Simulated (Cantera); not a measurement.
Predominance diagram of B at 552 °C against the partial pressures of O₂ and N₂ (log10, bar). Source: NASA polynomial tables (part measured, part estimated), evaluated in Cantera. Candidates: B(s), BN(s), B₂O₃(l). Only these pure phases compete in this equilibrium. 

Problem. Which phase is stable at these pairs, and which metal-bearing vapour leads over it? (-24.5, -1.8); (-44.1, -21.2); (0, -12.9); (-41.6, -7.3); (-41.6, -21.2); (-12.2, -1.8); (-7.3, -4.6)

Solution. 
```
log p(O₂)  log p(N₂)    phase  chief vapour  log p (bar)
---------  ---------  -------  ------------  -----------
-24.5           -1.8  B₂O₃(l)          B₂O₃        -15.9
-44.1          -21.2    BN(s)          B₂O₂        -15.2
0              -12.9  B₂O₃(l)           BO₂        -14.4
-41.6           -7.3    BN(s)            BO        -23.5
-41.6          -21.2  B₂O₃(l)          B₂O₂        -15.9
-12.2           -1.8  B₂O₃(l)          B₂O₃        -15.9
-7.3            -4.6  B₂O₃(l)          B₂O₃        -15.9
```
